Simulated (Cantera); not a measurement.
Cantera run:

```python
import numpy as np
import cantera as ct

gas_names = """
    O N2O
""".split()
cond_names = """
    ZrN(s) ZrN(L) Zr(a) Zr(b) Zr(L)
""".split()


# ... load() reads the species with a 1 bar reference pressure and builds the phases ...
species = {s.name: s for s in load("nasa_gas.yaml", gas_names) + load("nasa_condensed.yaml", cond_names)}
# Each term lists the table entries of one substance; the one whose range holds T is used.
reactions = {
    'O(g) + 2 ZrN = N2O(g) + 2 Zr':
        [(-1, ['O']), (-2, ['ZrN(s)', 'ZrN(L)']), (1, ['N2O']), (2, ['Zr(a)', 'Zr(b)', 'Zr(L)'])],
}


def pick(names, T):
    return next(species[n] for n in names if species[n].thermo.min_temp <= T <= species[n].thermo.max_temp)


results = []
for label, terms in reactions.items():
    print(label)
    print("     T/K   dH/kJ  dS/(J/K)   dG/kJ   log10 K")
    for T in [300, 1325, 1400, 1475, 1550, 1625, 1700, 1775, 1850]:
        used = [(nu, pick(names, T)) for nu, names in terms]
        dH = sum(nu * s.thermo.h(T) for nu, s in used) / 1e6
        dS = sum(nu * s.thermo.s(T) for nu, s in used) / 1e3
        dG = dH - T * dS / 1e3
        logK = -dG * 1e6 / (ct.gas_constant * T * np.log(10))
        results.append((label, T, dH, dS, dG, logK, [s.name for _, s in used]))
        print(f"{T:8g} {dH:8.1f} {dS:8.1f} {dG:8.1f} {logK:8.2f}")
```

Output:

```
O(g) + 2 ZrN = N2O(g) + 2 Zr
     T/K   dH/kJ  dS/(J/K)   dG/kJ   log10 K
     300    562.9     58.8    545.3   -94.94
    1325    557.2     45.0    497.5   -19.61
    1400    556.0     44.2    494.2   -18.44
    1475    554.9     43.4    490.9   -17.38
    1550    553.7     42.6    487.7   -16.43
    1625    552.6     41.9    484.5   -15.57
    1700    551.5     41.3    481.4   -14.79
    1775    550.5     40.7    478.3   -14.07
    1850    549.5     40.1    475.3   -13.42
```

Source: NASA polynomial tables (part measured, part estimated), evaluated in Cantera. ZrN: taken at fixed stoichiometry. Condensed species are held in their standard states even where they would react or evaporate.
